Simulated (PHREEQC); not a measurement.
PHREEQC input (Pitzer model, pitzer.dat):

```
SOLUTION 1
  temp 25
  units mol/kgw
  pH 7 charge
  Cl 1.144
  K 1.1
  S(6) 0.037
  Mg 0.059
END
```

Output (species under 1e-12 mol/kgw left out):

```
Initial solution 1.

-----------------------------Solution composition------------------------------

	Elements           Molality       Moles

	Cl                1.144e+00   1.144e+00
	K                 1.100e+00   1.100e+00
	Mg                5.900e-02   5.900e-02
	S(6)              3.700e-02   3.700e-02

----------------------------Description of solution----------------------------

                                       pH  =   6.826      Charge balance
                                       pe  =   4.000
    Specific Conductance (µS/cm,  25°C)  = 104334
                        Density (g/cm³)  =   1.05140
                               Volume (L)  =   1.03534
                        Activity of water  =   0.963
                 Ionic strength (mol/kgw)  =   1.314e+00
                       Mass of water (kg)  =   1.000e+00
                 Total alkalinity (eq/kg)  =   1.705e-15
                       Temperature (°C)  =  25.00
                  Electrical balance (eq)  =   1.497e-11
 Percent error, 100*(Cat-|An|)/(Cat+|An|)  =   0.00
                               Iterations  =   9
                         Gamma iterations  =   4
                      Osmotic coefficient  =   0.89153
                         Density of water  =   0.99704
                                  Total H  = 1.110124e+02
                                  Total O  = 5.565422e+01

----------------------------Distribution of species----------------------------

                                                    MacInnes  MacInnes
                                MacInnes       Log       Log       Log    mole V
   Species          Molality    Activity  Molality  Activity     Gamma  cm³/mol

   H+              1.777e-07   1.492e-07    -6.750    -6.826    -0.076      0.00
   OH-             1.078e-07   6.535e-08    -6.967    -7.185    -0.218     -1.62
   H2O             5.551e+01   9.631e-01     1.744    -0.016     0.000     18.07
Cl            1.144e+00
   Cl-             1.144e+00   6.747e-01     0.058    -0.171    -0.229     19.07
K             1.100e+00
   K+              1.100e+00   6.520e-01     0.041    -0.186    -0.227     10.00
Mg            5.900e-02
   Mg+2            5.900e-02   1.232e-02    -1.229    -1.910    -0.680    -19.99
   MgOH+           1.280e-07   1.234e-07    -6.893    -6.909    -0.016     (0)
S(6)          3.700e-02
   SO4-2           3.700e-02   2.120e-03    -1.432    -2.674    -1.242     19.97
   HSO4-           5.820e-08   3.013e-08    -7.235    -7.521    -0.286     41.22

------------------------------Saturation indices-------------------------------

  Phase               SI** log IAP   log K(298 K,   1 atm)

  Arcanite         -1.17     -3.05   -1.88  K2SO4
  Bischofite       -6.94     -2.35    4.59  MgCl2:6H2O
  Brucite          -5.40    -16.28  -10.88  Mg(OH)2
  Carnallite       -7.13     -2.71    4.42  KMgCl3:6H2O
  Epsomite         -2.85     -4.70   -1.85  MgSO4:7H2O
  H2O(g)           -1.52     -0.02    1.50  H2O
  Hexahydrite      -3.11     -4.68   -1.57  MgSO4:6H2O
  Kainite          -4.80     -4.99   -0.19  KMgClSO4:3H2O
  Kieserite        -4.33     -4.60   -0.27  MgSO4:H2O
  Leonhardite      -3.76     -4.65   -0.89  MgSO4:4H2O
  Leonite          -3.71     -7.69   -3.98  K2Mg(SO4)2:4H2O
  MgCl2_2H2O      -16.84     -2.28   14.56  MgCl2:2H2O
  MgCl2_4H2O       -9.29     -2.32    6.98  MgCl2:4H2O
  Misenite        -50.35    -61.16  -10.81  K8H6(SO4)7
  Pentahydrite     -3.38     -4.66   -1.28  MgSO4:5H2O
  Schoenite        -3.40     -7.73   -4.33  K2Mg(SO4)2:6H2O
  Sylvite          -1.26     -0.36    0.90  KCl

**For a gas, SI = log10(fugacity). Fugacity = pressure * phi / 1 atm.
  For ideal gases, phi = 1.
```

Precipitation was switched off in this run. Species that the database lacks are ignored. Rows of some solids may be left out of the saturation table. The pe isn't typed and stays at its default of 4, so the indices of metals, sulfur and redox gases mean little.
